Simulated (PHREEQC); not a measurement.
Part of a PHREEQC output (ion-association model, wateq4f.dat) (species under 1e-09 mol/kgw left out):

```
Initial solution 1.

-----------------------------Solution composition------------------------------

	Elements           Molality       Moles

	Cl                3.000e-01   3.000e-01
	Cu(2)             1.500e-01   1.500e-01
	Na                1.000e-04   1.000e-04
	Ni                2.600e-02   2.600e-02
	P                 1.000e-04   1.000e-04
	S(6)              2.600e-02   2.600e-02

----------------------------Description of solution----------------------------

                                       pH  =   4.304      Charge balance
                                       pe  =   4.000
                        Activity of water  =   0.992
                 Ionic strength (mol/kgw)  =   4.443e-01
                       Mass of water (kg)  =   1.000e+00
                 Total alkalinity (eq/kg)  =   3.247e-11
                       Temperature (°C)  =  20.00
                  Electrical balance (eq)  =   4.356e-11
 Percent error, 100*(Cat-|An|)/(Cat+|An|)  =   0.00
                               Iterations  =   8
                                  Total H  = 1.110128e+02
                                  Total O  = 5.561070e+01

----------------------------Distribution of species----------------------------

                                               Log       Log       Log    mole V
   Species          Molality    Activity  Molality  Activity     Gamma  cm³/mol

   H+              6.445e-05   4.961e-05    -4.191    -4.304    -0.114      0.00
   H2O             5.551e+01   9.922e-01     1.744    -0.003     0.000     18.05
Cl            3.000e-01
   Cl-             2.742e-01   1.794e-01    -0.562    -0.746    -0.184     (0)
   CuCl+           1.759e-02   1.162e-02    -1.755    -1.935    -0.180     (0)
   NiCl+           3.371e-03   2.471e-03    -2.472    -2.607    -0.135     (0)
   NiCl2           1.453e-03   1.609e-03    -2.838    -2.793     0.044     (0)
   CuCl2           9.566e-04   1.060e-03    -3.019    -2.975     0.044     (0)
   CuCl3-          9.325e-07   6.162e-07    -6.030    -6.210    -0.180     (0)
   CuCl4-2         2.172e-09   4.924e-10    -8.663    -9.308    -0.645     (0)
Cu(2)         1.500e-01
   Cu+2            1.184e-01   3.089e-02    -0.927    -1.510    -0.584     (0)
   CuCl+           1.759e-02   1.162e-02    -1.755    -1.935    -0.180     (0)
   CuSO4           1.296e-02   1.436e-02    -1.887    -1.843     0.044     (0)
   CuCl2           9.566e-04   1.060e-03    -3.019    -2.975     0.044     (0)
   Cu2(OH)2+2      3.490e-05   1.008e-05    -4.457    -4.997    -0.539     (0)
   CuOH+           9.348e-06   6.177e-06    -5.029    -5.209    -0.180     (0)
   CuCl3-          9.325e-07   6.162e-07    -6.030    -6.210    -0.180     (0)
   Cu(OH)2         2.330e-07   2.581e-07    -6.633    -6.588     0.044     (0)
   CuCl4-2         2.172e-09   4.924e-10    -8.663    -9.308    -0.645     (0)
Na            1.000e-04
   Na+             9.885e-05   7.053e-05    -4.005    -4.152    -0.147     (0)
   NaSO4-          1.153e-06   8.072e-07    -5.938    -6.093    -0.155     (0)
Ni            2.600e-02
   Ni+2            1.900e-02   5.485e-03    -1.721    -2.261    -0.539     (0)
   NiCl+           3.371e-03   2.471e-03    -2.472    -2.607    -0.135     (0)
   NiSO4           2.180e-03   2.414e-03    -2.662    -2.617     0.044     (0)
   NiCl2           1.453e-03   1.609e-03    -2.838    -2.793     0.044     (0)
   Ni(SO4)2-2      1.106e-06   3.195e-07    -5.956    -6.496    -0.539     (0)
   NiOH+           1.445e-08   1.059e-08    -7.840    -7.975    -0.135     (0)
P             1.000e-04
   H2PO4-          9.920e-05   6.947e-05    -4.004    -4.158    -0.155     (0)
   H3PO4           4.312e-07   4.776e-07    -6.365    -6.321     0.044     (0)
   HPO4-2          3.727e-07   8.450e-08    -6.429    -7.073    -0.645     (0)
S(6)          2.600e-02
   CuSO4           1.296e-02   1.436e-02    -1.887    -1.843     0.044     (0)
   SO4-2           1.084e-02   2.359e-03    -1.965    -2.627    -0.662     (0)
   NiSO4           2.180e-03   2.414e-03    -2.662    -2.617     0.044     (0)
   HSO4-           1.512e-05   1.022e-05    -4.820    -4.990    -0.170     (0)
   NaSO4-          1.153e-06   8.072e-07    -5.938    -6.093    -0.155     (0)
   Ni(SO4)2-2      1.106e-06   3.195e-07    -5.956    -6.496    -0.539     (0)

------------------------------Saturation indices-------------------------------

  Phase               SI** log IAP   log K(293 K,   1 atm)

  Antlerite         1.76     10.05    8.29  Cu3(OH)4SO4
  Atacamite         1.56      9.14    7.57  Cu2(OH)3Cl
  Brochantite       1.80     17.14   15.34  Cu4(OH)6SO4
  Bunsenite        -6.40      6.34   12.75  NiO
  Chalcanthite     -1.50     -4.15   -2.66  CuSO4:5H2O
  Cu(OH)2          -1.74      7.09    8.83  Cu(OH)2
  Cu3(PO4)2         2.00    -34.85  -36.85  Cu3(PO4)2
  Cu3(PO4)2:3H2O    0.26    -34.86  -35.12  Cu3(PO4)2:3H2O
  CuOCuSO4         -9.02      2.96   11.97  CuO:CuSO4
  CuSO4            -7.37     -4.14    3.24  CuSO4
  H2(g)           -16.61    -19.74   -3.13  H2
  H2O(g)           -1.64     -0.00    1.64  H2O
  Halite           -6.47     -4.90    1.57  NaCl
  Langite          -0.15     17.13   17.29  Cu4(OH)6SO4:H2O
  Melanothallite   -6.89     -3.00    3.88  CuCl2
  Mirabilite       -9.61    -10.96   -1.35  Na2SO4:10H2O
  Morenosite       -2.52     -4.91   -2.40  NiSO4:7H2O
  Ni(OH)2          -4.08      6.34   10.42  Ni(OH)2
  Ni3(PO4)2        -5.80    -37.10  -31.30  Ni3(PO4)2
  Ni4(OH)6SO4     -17.86     14.14   32.00  Ni4(OH)6SO4
  O2(g)           -51.70    -54.55   -2.85  O2
  Retgersite       -2.85     -4.91   -2.05  NiSO4:6H2O
  Tenorite         -0.72      7.10    7.81  CuO
  Thenardite      -10.76    -10.93   -0.17  Na2SO4

**For a gas, SI = log10(fugacity). Fugacity = pressure * phi / 1 atm.
  For ideal gases, phi = 1.
```

**Question.** What share of the Na does its main species hold, and what mean charge does dissolved Na carry?

**Answer.** Na+ holds 99 % of the Na; over all its species the charge per Na is 0.98.

Precipitation was switched off in this run. The solution is supersaturated, for example in Atacamite, Antlerite, so a real one may precipitate; this is no full list. Species that the database lacks are ignored. H3PO4, which wateq4f.dat lacks, is added to it with the constant of phreeqc.dat. The database has no phosphate complexes of Cu, Ni. Rows of some solids may be left out of the saturation table. The pe isn't typed and stays at its default of 4, so the indices of metals, sulfur and redox gases mean little.
